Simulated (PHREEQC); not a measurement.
Part of a PHREEQC output (ion-association model, wateq4f.dat) (species under 1e-09 mol/kgw left out):

```
Initial solution 1.

-----------------------------Solution composition------------------------------

	Elements           Molality       Moles

	B                 3.200e-02   3.200e-02
	Cl                8.900e-03   8.900e-03
	Cu(2)             1.600e-02   1.600e-02
	F                 1.280e-01   1.280e-01
	K                 7.600e-03   7.600e-03

----------------------------Description of solution----------------------------

                                       pH  =   2.696      Charge balance
                                       pe  =   4.000
                        Activity of water  =   0.999
                 Ionic strength (mol/kgw)  =   5.683e-02
                       Mass of water (kg)  =   1.000e+00
                 Total alkalinity (eq/kg)  =  -9.730e-02
                       Temperature (°C)  =  35.00
                  Electrical balance (eq)  =   5.886e-11
 Percent error, 100*(Cat-|An|)/(Cat+|An|)  =   0.00
                               Iterations  =  11
                                  Total H  = 1.110291e+02
                                  Total O  = 5.551389e+01

----------------------------Distribution of species----------------------------

                                               Log       Log       Log    mole V
   Species          Molality    Activity  Molality  Activity     Gamma  cm³/mol

   H+              2.379e-03   2.013e-03    -2.624    -2.696    -0.072      0.00
   H2O             5.551e+01   9.987e-01     1.744    -0.001     0.000     18.12
B             3.200e-02
   BF4-            2.796e-02   2.203e-02    -1.553    -1.657    -0.103     (0)
   BF3OH-          1.933e-03   1.523e-03    -2.714    -2.817    -0.103     (0)
   H3BO3           1.522e-03   1.542e-03    -2.818    -2.812     0.006     (0)
   BF2(OH)2-       5.852e-04   4.612e-04    -3.233    -3.336    -0.103     (0)
   BF(OH)3-        1.538e-06   1.212e-06    -5.813    -5.916    -0.103     (0)
Cl            8.900e-03
   Cl-             8.634e-03   6.919e-03    -2.064    -2.160    -0.096     (0)
   CuCl+           2.641e-04   2.127e-04    -3.578    -3.672    -0.094     (0)
   CuCl2           8.659e-07   8.773e-07    -6.063    -6.057     0.006     (0)
Cu(2)         1.600e-02
   Cu+2            1.542e-02   7.111e-03    -1.812    -2.148    -0.336     (0)
   CuF+            3.111e-04   2.522e-04    -3.507    -3.598    -0.091     (0)
   CuCl+           2.641e-04   2.127e-04    -3.578    -3.672    -0.094     (0)
   CuCl2           8.659e-07   8.773e-07    -6.063    -6.057     0.006     (0)
   CuOH+           4.381e-08   3.528e-08    -7.358    -7.453    -0.094     (0)
   Cu2(OH)2+2      3.293e-09   1.423e-09    -8.482    -8.847    -0.364     (0)
F             1.280e-01
   BF4-            2.796e-02   2.203e-02    -1.553    -1.657    -0.103     (0)
   HF              6.388e-03   6.472e-03    -2.195    -2.189     0.006     (0)
   F-              2.231e-03   1.784e-03    -2.652    -2.749    -0.097     (0)
   BF3OH-          1.933e-03   1.523e-03    -2.714    -2.817    -0.103     (0)
   BF2(OH)2-       5.852e-04   4.612e-04    -3.233    -3.336    -0.103     (0)
   CuF+            3.111e-04   2.522e-04    -3.507    -3.598    -0.091     (0)
   H2F2            7.462e-05   7.560e-05    -4.127    -4.121     0.006     (0)
   HF2-            5.914e-05   4.730e-05    -4.228    -4.325    -0.097     (0)
   BF(OH)3-        1.538e-06   1.212e-06    -5.813    -5.916    -0.103     (0)
K             7.600e-03
   K+              7.600e-03   6.090e-03    -2.119    -2.215    -0.096     (0)

------------------------------Saturation indices-------------------------------

  Phase               SI** log IAP   log K(308 K,   1 atm)

  Atacamite        -5.26      1.63    6.90  Cu2(OH)3Cl
  Cu(OH)2          -5.03      3.24    8.28  Cu(OH)2
  CuF2             -6.71     -7.65   -0.94  CuF2
  CuF2:2H2O        -3.01     -7.65   -4.64  CuF2:2H2O
  H2(g)           -13.39    -16.58   -3.19  H2
  H2O(g)           -1.26     -0.00    1.26  H2O
  Melanothallite   -9.90     -6.47    3.44  CuCl2
  O2(g)           -53.13    -56.09   -2.96  O2
  Tenorite         -4.01      3.24    7.26  CuO

**For a gas, SI = log10(fugacity). Fugacity = pressure * phi / 1 atm.
  For ideal gases, phi = 1.
```

Task: What share of the F does its main species hold, and what mean charge does dissolved F carry?

Result: BF4- holds 87 % of the F; over all its species the charge per F is -0.25.

Precipitation was switched off in this run. Real BF4- forms and hydrolyses slowly; the run takes it at equilibrium. Rows of some solids may be left out of the saturation table. The pe isn't typed and stays at its default of 4, so the indices of metals, sulfur and redox gases mean little. Solids whose constants lack an enthalpy keep their 25 °C log K in the table.
